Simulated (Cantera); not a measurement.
A perfectly stirred reactor is fed with 5.24 % C2H4, 19.9 % O2, 74.9 % N2, equivalence ratio 0.79, at 11.0 bar; it is adiabatic with a 325 K inlet, and is followed from long to short residence time, starting on the burning branch (τ in s: 0.23, 0.082, 0.03, 0.011, 0.0039, 0.0014, 0.00051, 0.00018, 6.6e-05).

Cantera simulation using GRI-Mech 3.0 (53 species, 325 reactions); the numbers are that mechanism's predictions, not measurements. GRI-Mech 3.0 was tuned for natural gas; its chemistry of ethylene as a main component is partial and can be far from experiment.

Predict: blow-out, bracketed by the residence times tried; x(C2H4) at τ = 0.230 s; x(O2) at τ = 0.230 s; x(H) at τ = 0.230 s; x(H2O) at τ = 0.230 s; x(C2H4) at τ = 3.90 ms; x(O2) at τ = 3.90 ms; x(H) at τ = 3.90 ms; x(C2H) at τ = 3.90 ms; x(H2O) at τ = 3.90 ms.


```
Quantity                                                                          Result
------------------------------------------------  --------------------------------------
blow-out, bracketed by the residence times tried  burning at 66.0 µs, the shortest tried
x(C2H4) at τ = 0.230 s                                                           1.70e-7
x(O2) at τ = 0.230 s                                                              0.0403
x(H) at τ = 0.230 s                                                              2.03e-5
x(H2O) at τ = 0.230 s                                                              0.104
x(C2H4) at τ = 3.90 ms                                                           7.69e-6
x(O2) at τ = 3.90 ms                                                              0.0421
x(H) at τ = 3.90 ms                                                              4.41e-5
x(C2H) at τ = 3.90 ms                                                            3.25e-8
x(H2O) at τ = 3.90 ms                                                              0.103
```
